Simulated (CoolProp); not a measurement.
A single-stage vapour-compression cycle with the fluid: evaporating at 222.15 K (dew point), condensing at 267.15 K (bubble point), superheat 5 K, subcooling 8 K, compressor efficiency 0.6, no pressure losses. The same conditions are run with several fluids, on thermodynamics alone (safety and materials aside).

The numbers come from the reference Helmholtz-energy equation of state of each fluid (R1234ze(E): Thol 2016; ethane: Bücker 2006; R115: Lemmon 2016; R134a: Tillner-Roth 1994; hydrogen chloride: Thol 2018; R407C: Lemmon 2003) in CoolProp. Blends and air are pseudo-pure fits.

| fluid | cooling COP | pressure ratio | discharge temperature (K) | refrigerating effect (kJ/kg) | volumetric capacity (kJ/m³) |
|---|---|---|---|---|---|
| R1234ze(E) | 2.63 | 8.76 | 308.4 | 170 | ? |
| ethane | 2.39 | 3.87 | 322.6 | 334 | 3150 |
| R115 | 2.54 | 6.27 | ? | ? | 475 |
| R134a | 2.62 | 8.44 | 321.4 | ? | 288 |
| hydrogen chloride | 2.36 | 4.36 | 408.2 | 342 | 3630 |
| R407C | 2.18 | 9.80 | 347.8 | ? | ? |

Q: Fill in the missing entries.

A: 
- R1234ze(E), volumetric capacity (kJ/m³): 205
- R115, discharge temperature (K): 290.0
- R115, refrigerating effect (kJ/kg): 97.7
- R134a, refrigerating effect (kJ/kg): 189
- R407C, refrigerating effect (kJ/kg): 204
- R407C, volumetric capacity (kJ/m³): 453
